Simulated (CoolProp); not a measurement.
The fluid at 298.15 K and 1.36 MPa is throttled through a valve to 0.828 MPa with no heat exchange. The same conditions are run with several fluids, on thermodynamics alone (safety and materials aside).

Model: reference Helmholtz-energy equation of state of each fluid (ethylene: Smukala 2000; methane: Setzmann 1991; nitrogen: Span 2000; CHF3 (R23): Penoncello 2003; ethane: Bücker 2006), in CoolProp.

| fluid | temperature change (K) | final density (kg/m³) |
|---|---|---|
| ethylene | -5.7 | 10.1 |
| methane | -2.3 | 5.48 |
| nitrogen | -1.1 | 9.41 |
| CHF3 (R23) | -7.2 | 25.8 |
| ethane | -6.4 | 11.0 |
